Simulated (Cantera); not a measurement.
**Stirred combustor or abatement burner**

A perfectly stirred reactor is fed with 6.43 % C₂H₄, 19.7 % O₂, 73.9 % N₂, at 0.809 atm; it is adiabatic with a 773 K inlet, and is followed from long to short residence time, starting on the burning branch (τ in s: 0.25, 0.066, 0.017, 0.0046, 0.0012, 0.00032, 8.4e-05, 2.2e-05, 5.9e-06).

Model: GRI-Mech 3.0 (53 species, 325 reactions), integrated in Cantera. GRI-Mech 3.0 was tuned for natural gas; its chemistry of ethylene as a main component is partial and can be far from experiment.

```tsv
τ (s)	T (K)	x C₂H₄	x O₂	x CH₂	x HCO	x NO₂	x CH₂CO
0.25	2534	1.65e-7	0.0178	2.09e-8	1.77e-8	1.46e-6	4.40e-8
0.066	2529	6.11e-7	0.0184	7.70e-8	3.94e-8	1.30e-6	1.68e-7
0.017	2510	2.20e-6	0.0199	2.73e-7	1.25e-7	9.14e-7	6.71e-7
0.0046	2450	6.86e-6	0.0232	7.95e-7	4.40e-7	4.00e-7	2.61e-6
0.0012	2334	2.05e-5	0.0279	2.00e-6	1.62e-6	9.73e-8	9.92e-6
0.00032	2206	6.47e-5	0.0324	5.02e-6	5.75e-6	2.54e-8	3.34e-5
8.4e-5	2094	0.000249	0.0385	1.51e-5	2.16e-5	1.01e-8	0.000121
2.2e-5	1926	0.00170	0.0588	6.23e-5	9.54e-5	4.85e-9	0.000642
5.9e-6	773	0.0643	0.197	<1e-12	<1e-12	<1e-12	<1e-12
```
x: mole fraction; the columns are a selection and need not sum to one.
